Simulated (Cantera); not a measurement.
Feed: 1 mol acetone, 1 mol O2, 0.18 mol N2, at 2402 °C and 0.000150 bar.

Equilibrium computed with Cantera from the NASA thermochemical tables; the gas is ideal and each condensed phase is pure. Candidate condensed phases: C, C6H6, C7H8, C8H18, H2O; 136 gas species. The feed counts by its element totals alone. Kinetics and transport are ignored.

Base state: H 0.624, CO 0.334, H2 0.0219, N2 0.0200, N 1.54e-5 (mole fractions); condensed: gas only.

**Question.** What changes in the equilibrium state with this change: O2 from 1 to 0.0095 mol?

**Answer.** 
```csv
species,before,after
H,0.624,0.744
CO,0.334,0.138
C3,<1e-9,0.0420
C,3.95e-6,0.0105
H2,0.0219,0.0311
N2,0.0200,0.0205
C2,<1e-9,0.00400
C2H,<1e-9,0.00162
C2H2 (acetylene),<1e-9,0.000669
C5,<1e-9,0.000255
C4,<1e-9,5.04e-5
"C(graphite), mol",0,0.811
```
